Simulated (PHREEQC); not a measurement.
PHREEQC input (ion-association model, phreeqc.dat):

```
SOLUTION 1
  temp 25
  units mol/kgw
  pH 7 charge
  C(4) 0.014
  Na 0.0163
  F 0.0023
  Cl 0.053
  Li 0.053
END
```

Output (species under 1e-10 mol/kgw left out):

```
Initial solution 1.

-----------------------------Solution composition------------------------------

	Elements           Molality       Moles

	C(4)              1.400e-02   1.400e-02
	Cl                5.300e-02   5.300e-02
	F                 2.300e-03   2.300e-03
	Li                5.300e-02   5.300e-02
	Na                1.630e-02   1.630e-02

----------------------------Description of solution----------------------------

                                       pH  =   8.126      Charge balance
                                       pe  =   4.000
    Specific Conductance (µS/cm,  25°C)  = 6529
                        Density (g/cm³)  =   0.99932
                               Volume (L)  =   1.00420
                        Activity of water  =   0.998
                 Ionic strength (mol/kgw)  =   6.935e-02
                       Mass of water (kg)  =   1.000e+00
                 Total alkalinity (eq/kg)  =   1.400e-02
                       Total CO2 (mol/kg)  =   1.400e-02
                       Temperature (°C)  =  25.00
                  Electrical balance (eq)  =   1.310e-13
 Percent error, 100*(Cat-|An|)/(Cat+|An|)  =   0.00
                               Iterations  =   7
                                  Total H  = 1.110261e+02
                                  Total O  = 5.554804e+01

----------------------------Distribution of species----------------------------

                                               Log       Log       Log    mole V
   Species          Molality    Activity  Molality  Activity     Gamma  cm³/mol

   OH-             1.710e-06   1.349e-06    -5.767    -5.870    -0.103     -3.81
   H+              8.909e-09   7.487e-09    -8.050    -8.126    -0.076      0.00
   H2O             5.551e+01   9.976e-01     1.744    -0.001     0.000     18.07
C(4)          1.400e-02
   HCO3-           1.356e-02   1.098e-02    -1.868    -1.959    -0.092     25.06
   CO2             1.823e-04   1.853e-04    -3.739    -3.732     0.007     34.43
   CO3-2           1.598e-04   6.878e-05    -3.796    -4.163    -0.366     -4.37
   NaHCO3          7.930e-05   8.058e-05    -4.101    -4.094     0.007      1.80
   NaCO3-          2.083e-05   1.671e-05    -4.681    -4.777    -0.096     -0.49
   (CO2)2          6.201e-10   6.301e-10    -9.208    -9.201     0.007     68.87
Cl            5.300e-02
   Cl-             5.300e-02   4.200e-02    -1.276    -1.377    -0.101     18.29
F             2.300e-03
   F-              2.287e-03   1.803e-03    -2.641    -2.744    -0.103     -1.10
   NaF             1.333e-05   1.354e-05    -4.875    -4.868     0.007      7.26
   HF              1.993e-08   2.025e-08    -7.701    -7.694     0.007     12.50
   HF2-            1.747e-10   1.401e-10    -9.758    -9.853    -0.096     22.28
Li            5.300e-02
   Li+             5.300e-02   4.324e-02    -1.276    -1.364    -0.088     -1.19
Na            1.630e-02
   Na+             1.619e-02   1.305e-02    -1.791    -1.884    -0.094     -1.16
   NaHCO3          7.930e-05   8.058e-05    -4.101    -4.094     0.007      1.80
   NaCO3-          2.083e-05   1.671e-05    -4.681    -4.777    -0.096     -0.49
   NaF             1.333e-05   1.354e-05    -4.875    -4.868     0.007      7.26

------------------------------Saturation indices-------------------------------

  Phase               SI** log IAP   log K(298 K,   1 atm)

  CO2(g)           -2.26     -3.73   -1.47  CO2
  H2(g)           -24.30    -27.40   -3.10  H2
  H2O(g)           -1.50     -0.00    1.50  H2O
  Halite           -4.83     -3.26    1.57  NaCl
  O2(g)           -34.69    -37.58   -2.89  O2

**For a gas, SI = log10(fugacity). Fugacity = pressure * phi / 1 atm.
  For ideal gases, phi = 1.
```

This is a speciation only: nothing precipitates in the calculation. Rows of some solids may be left out of the saturation table. The pe isn't typed and stays at its default of 4, so the indices of metals, sulfur and redox gases mean little.
